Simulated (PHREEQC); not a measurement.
Synthetic water in mg/kgw, 25 °C, pH 7.95: Na 1420; K 17.3; Ca 574; Mg 159; Cl 3690; S(6) as SO4 146; Alkalinity as HCO3 1.84; Br 123; Sr 34.1; Ba 2.75.

Valence states are taken as typed.

Model: Pitzer model, pitzer.dat, run in PHREEQC.

```json
{
  "ionic_strength": "0.130 mol/kgw",
  "specific_conductance": "10900 µS/cm",
  "density": "1.002 g/cm³",
  "osmotic_coefficient": "0.906",
  "charge_balance_error": "-1.8 %"
}
```

| species | molality | activity | log γ |
|---|---|---|---|
| Cl- | 0.104 | 0.0780 | -0.125 |
| Na+ | 0.0618 | 0.0479 | -0.110 |
| Ca+2 | 0.0143 | 0.00501 | -0.456 |
| Mg+2 | 0.00654 | 0.00239 | -0.438 |
| Br- | 0.00154 | 0.00117 | -0.121 |
| SO4-2 | 0.00152 | 0.000334 | -0.658 |
| K+ | 0.000443 | 0.000337 | -0.119 |
| Sr+2 | 0.000389 | 0.000139 | -0.447 |
| HCO3- | 2.74e-5 | 2.25e-5 | -0.084 |
| Ba+2 | 2.00e-5 | 6.68e-6 | -0.477 |
| OH- | 1.31e-6 | 8.99e-7 | -0.165 |
| CO2 | 5.47e-7 | 5.57e-7 | 0.008 |

This is a speciation only: nothing precipitates in the calculation. The solution is supersaturated, for example in Barite, so a real one may precipitate; this is no full list. Complexes and solids missing from the database can't appear.
